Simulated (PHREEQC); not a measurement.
PHREEQC input (ion-association model, phreeqc.dat):

```
SOLUTION 1
  temp 20
  units mmol/kgw
  pH 7 charge
  Cl 0.148
  Cd 0.074
  Na 0.012
END
```

Output:

```
Initial solution 1.

-----------------------------Solution composition------------------------------

	Elements           Molality       Moles

	Cd                7.400e-05   7.400e-05
	Cl                1.480e-04   1.480e-04
	Na                1.200e-05   1.200e-05

----------------------------Description of solution----------------------------

                                       pH  =   9.015      Charge balance
                                       pe  =   4.000
    Specific Conductance (µS/cm,  20°C)  = 18
                        Density (g/cm³)  =   0.99822
                               Volume (L)  =   1.00180
                        Activity of water  =   1.000
                 Ionic strength (mol/kgw)  =   2.226e-04
                       Mass of water (kg)  =   1.000e+00
                 Total alkalinity (eq/kg)  =   1.200e-05
                       Temperature (°C)  =  20.00
                  Electrical balance (eq)  =  -3.886e-13
 Percent error, 100*(Cat-|An|)/(Cat+|An|)  =  -0.00
                               Iterations  =   6
                                  Total H  = 1.110124e+02
                                  Total O  = 5.550623e+01

----------------------------Distribution of species----------------------------

                                               Log       Log       Log    mole V
   Species          Molality    Activity  Molality  Activity     Gamma  cm³/mol

   OH-             7.205e-06   7.083e-06    -5.142    -5.150    -0.007     -4.34
   H+              9.827e-10   9.665e-10    -9.008    -9.015    -0.007      0.00
   H2O             5.551e+01   1.000e+00     1.744    -0.000     0.000     18.05
Cd            7.400e-05
   Cd+2            6.863e-05   6.410e-05    -4.164    -4.193    -0.030    -19.06
   CdOH+           3.849e-06   3.784e-06    -5.415    -5.422    -0.007     (0)
   CdCl+           8.834e-07   8.685e-07    -6.054    -6.061    -0.007      4.43
   CdOHCl          3.330e-07   3.330e-07    -6.478    -6.478     0.000     (0)
   Cd(OH)2         3.065e-07   3.065e-07    -6.514    -6.514     0.000     (0)
   Cd2OH+3         1.475e-09   1.266e-09    -8.831    -8.898    -0.067     (0)
   CdCl2           5.127e-10   5.127e-10    -9.290    -9.290     0.000     23.14
   Cd(OH)3-        3.620e-11   3.558e-11   -10.441   -10.449    -0.007     (0)
   CdCl3-          4.399e-14   4.324e-14   -13.357   -13.364    -0.007     73.14
   Cd(OH)4-2       3.513e-16   3.281e-16   -15.454   -15.484    -0.030     (0)
Cl            1.480e-04
   Cl-             1.468e-04   1.443e-04    -3.833    -3.841    -0.007     17.89
   CdCl+           8.834e-07   8.685e-07    -6.054    -6.061    -0.007      4.43
   CdOHCl          3.330e-07   3.330e-07    -6.478    -6.478     0.000     (0)
   CdCl2           5.127e-10   5.127e-10    -9.290    -9.290     0.000     23.14
   CdCl3-          4.399e-14   4.324e-14   -13.357   -13.364    -0.007     73.14
H(0)          1.391e-29
   H2              6.956e-30   6.957e-30   -29.158   -29.158     0.000     28.61
Na            1.200e-05
   Na+             1.200e-05   1.180e-05    -4.921    -4.928    -0.007     -1.79
   NaOH            8.356e-21   8.356e-21   -20.078   -20.078     0.000     (0)
O(0)          3.936e-36
   O2              1.968e-36   1.968e-36   -35.706   -35.706     0.000     29.98

------------------------------Saturation indices-------------------------------

  Phase               SI** log IAP   log K(293 K,   1 atm)

  Cd(OH)2           0.19     13.84   13.65  Cd(OH)2
  H2(g)           -26.07    -29.16   -3.09  H2
  H2O(g)           -1.63     -0.00    1.63  H2O
  Halite          -10.33     -8.77    1.57  NaCl
  O2(g)           -32.85    -35.71   -2.85  O2

**For a gas, SI = log10(fugacity). Fugacity = pressure * phi / 1 atm.
  For ideal gases, phi = 1.
```

This is a speciation only: nothing precipitates in the calculation. Saturation is exceeded, for instance for Cd(OH)2; the values hold only as long as no solid forms. Rows of some solids may be left out of the saturation table. The pe isn't typed and stays at its default of 4, so the indices of metals, sulfur and redox gases mean little.
